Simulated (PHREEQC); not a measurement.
PHREEQC input (ion-association model, wateq4f.dat):

```
SOLUTION 1
  temp 25
  units mol/kgw
  pH 7 charge
  F 0.8043
  Si 0.11
  N(-3) 0.22
  B 0.035
END
```

Output (species under 1e-10 mol/kgw left out):

```
Initial solution 1.

-----------------------------Solution composition------------------------------

	Elements           Molality       Moles

	B                 3.500e-02   3.500e-02
	F                 8.043e-01   8.043e-01
	N(-3)             2.200e-01   2.200e-01
	Si                1.100e-01   1.100e-01

----------------------------Description of solution----------------------------

                                       pH  =   1.577      Charge balance
                                       pe  =   4.000
                        Activity of water  =   0.993
                 Ionic strength (mol/kgw)  =   3.641e-01
                       Mass of water (kg)  =   1.000e+00
                 Total alkalinity (eq/kg)  =  -5.843e-01
                       Temperature (°C)  =  25.00
                  Electrical balance (eq)  =  -9.306e-10
 Percent error, 100*(Cat-|An|)/(Cat+|An|)  =  -0.00
                               Iterations  =  11
                                  Total H  = 1.119418e+02
                                  Total O  = 5.551124e+01

----------------------------Distribution of species----------------------------

                                               Log       Log       Log    mole V
   Species          Molality    Activity  Molality  Activity     Gamma  cm³/mol

   H+              3.416e-02   2.648e-02    -1.467    -1.577    -0.111      0.00
   H2O             5.551e+01   9.930e-01     1.744    -0.003     0.000     18.07
B             3.500e-02
   BF4-            3.264e-02   2.032e-02    -1.486    -1.692    -0.206     (0)
   BF3OH-          1.140e-03   7.096e-04    -2.943    -3.149    -0.206     (0)
   H3BO3           1.071e-03   1.164e-03    -2.970    -2.934     0.036     (0)
   BF2(OH)2-       1.478e-04   9.205e-05    -3.830    -4.036    -0.206     (0)
   BF(OH)3-        1.963e-07   1.222e-07    -6.707    -6.913    -0.206     (0)
F             8.043e-01
   SiF6-2          1.099e-01   2.647e-02    -0.959    -1.577    -0.618     (0)
   BF4-            3.264e-02   2.032e-02    -1.486    -1.692    -0.206     (0)
   HF              9.628e-03   1.047e-02    -2.016    -1.980     0.036     (0)
   BF3OH-          1.140e-03   7.096e-04    -2.943    -3.149    -0.206     (0)
   F-              4.006e-04   2.636e-04    -3.397    -3.579    -0.182     (0)
   H2F2            2.627e-04   2.857e-04    -3.581    -3.544     0.036     (0)
   BF2(OH)2-       1.478e-04   9.205e-05    -3.830    -4.036    -0.206     (0)
   HF2-            1.609e-05   1.059e-05    -4.793    -4.975    -0.182     (0)
   BF(OH)3-        1.963e-07   1.222e-07    -6.707    -6.913    -0.206     (0)
N(-3)         2.200e-01
   NH4+            2.200e-01   1.608e-01    -0.658    -0.794    -0.136     (0)
   NH3             3.460e-09   3.460e-09    -8.461    -8.461     0.000     (0)
Si            1.100e-01
   SiF6-2          1.099e-01   2.647e-02    -0.959    -1.577    -0.618     (0)
   H4SiO4          9.471e-05   1.030e-04    -4.024    -3.987     0.036     (0)

------------------------------Saturation indices-------------------------------

  Phase               SI** log IAP   log K(298 K,   1 atm)

  Chalcedony       -0.43     -3.98   -3.55  SiO2
  Cristobalite     -0.39     -3.98   -3.59  SiO2
  H2(g)           -11.15    -14.30   -3.15  H2
  H2O(g)           -1.51     -0.00    1.51  H2O
  NH3(g)          -10.23     -8.46    1.77  NH3
  O2(g)           -60.89    -63.78   -2.89  O2
  Quartz           -0.00     -3.98   -3.98  SiO2
  Silicagel        -0.96     -3.98   -3.02  SiO2
  SiO2(a)          -1.27     -3.98   -2.71  SiO2

**For a gas, SI = log10(fugacity). Fugacity = pressure * phi / 1 atm.
  For ideal gases, phi = 1.
```

Precipitation was switched off in this run. Species that the database lacks are ignored. SiF6-2 is the database's only silicon fluoride. Real BF4- forms and hydrolyses slowly; the run takes it at equilibrium. Rows of some solids may be left out of the saturation table. The pe isn't typed and stays at its default of 4, so the indices of metals, sulfur and redox gases mean little.
